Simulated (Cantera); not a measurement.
Standard-state values (1 bar) from the NASA 1993 polynomials, evaluated with Cantera. Values are per mole of reaction as written; species without (g) are pure solids or liquids, kept so even where they would boil at 1 bar.

2 NaOH(g) + H₂(g) ⇌ 2 H₂O(g) + 2 Na, with ΔH° = -88.1 kJ and ΔS° = -107.4 J/K at 300 K.

Question: How far is the shortcut ΔG° ≈ ΔH°(300 K) − T·ΔS°(300 K) from the full temperature-dependent value at 375, 450, 525, 600, 675, 750, 825, 900 K?

Answer: 
```csv
T (K),shortcut (kJ),full (kJ),difference (kJ),difference in log10 K,condensed phases
375,-47.9,-47.9,0.0,-0.01,Na(l)
450,-39.8,-40.9,1.1,-0.13,Na(l)
525,-31.8,-33.9,2.1,-0.21,Na(l)
600,-23.7,-26.9,3.2,-0.28,Na(l)
675,-15.7,-19.9,4.2,-0.32,Na(l)
750,-7.6,-12.8,5.2,-0.36,Na(l)
825,0.4,-5.7,6.2,-0.39,Na(l)
900,8.5,1.4,7.1,-0.41,Na(l)
```
The shortcut ignores heat capacities and the phase changes listed.
